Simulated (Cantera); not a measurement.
Predominance diagram of Fe at 1425 K against the partial pressures of O2 and SO2 (log10, bar). Standard-state values (1 bar) from the NASA 1993 polynomials, evaluated with Cantera. Candidates: Fe(γ), FeO(s), FeS(s), Fe2O3(s), Fe3O4(s). Only these pure phases compete in this equilibrium. FeO, FeS: taken at fixed stoichiometry.

Task: Which phase is stable at these pairs, and which metal-bearing vapour leads over it? (-4.5, -6.5); (0.6, -4.4); (-1.7, -11.9); (0.2, -2.2); (-5.7, -3.3); (-4.9, -3.3); (-6.4, -6.5)

Result: 
```
log p(O2)  log p(SO2)     phase  chief vapour  log p (bar)
---------  ----------  --------  ------------  -----------
-4.5             -6.5  Fe3O4(s)           FeO        -11.3
0.6              -4.4  Fe2O3(s)           FeO        -12.4
-1.7            -11.9  Fe2O3(s)           FeO        -11.9
0.2              -2.2  Fe2O3(s)           FeO        -12.3
-5.7             -3.3  Fe3O4(s)           FeO        -11.1
-4.9             -3.3  Fe3O4(s)           FeO        -11.2
-6.4             -6.5  Fe3O4(s)           FeO        -11.0
```
